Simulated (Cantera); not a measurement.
Standard-state values (1 bar) from the NASA 1993 polynomials, evaluated with Cantera. Values are per mole of reaction as written; species without (g) are pure solids or liquids, kept so even where they would boil at 1 bar.

### Question
Between 300 and 1075 K, where is each reaction favourable under standard conditions?
- 2 CsOH → 2 O(g) + 2 Cs + H₂(g)

### Answer
- 2 CsOH → 2 O(g) + 2 Cs + H₂(g): ΔG° is 1204 kJ at 300 K and 902 kJ at 1075 K; it stays positive (K < 1). ΔH° is 1291 kJ and ΔS° 362 J/K at 1075 K.
